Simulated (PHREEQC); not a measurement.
Dissolve 0.084 mmol/kgw HF, 2.2 mmol/kgw (CH3)4NF, 0.0023 mmol/kgw H2SiF6 and 0.0019 mmol/kgw HCl at 25 °C. It is in equilibrium with CO2 at log p = -2 (atm). Otherwise closed; pH follows from the charge balance.

Equilibrium calculation in PHREEQC: ion-association model, phreeqc.dat.

Task: Give the saturation index SI = log(IAP/K) of SiO2(a) (SiO2), Chalcedony (SiO2), Quartz (SiO2), before anything precipitates. Which could form?

Result: SiO2(a) -2.93; Chalcedony -2.09; Quartz -1.66. All of them are undersaturated. (pH 4.60.)

(CH3)4N+ isn't in the database: it is added as a free cation with an ion size of 4 Å. SiF6-2 is the database's only silicon fluoride.
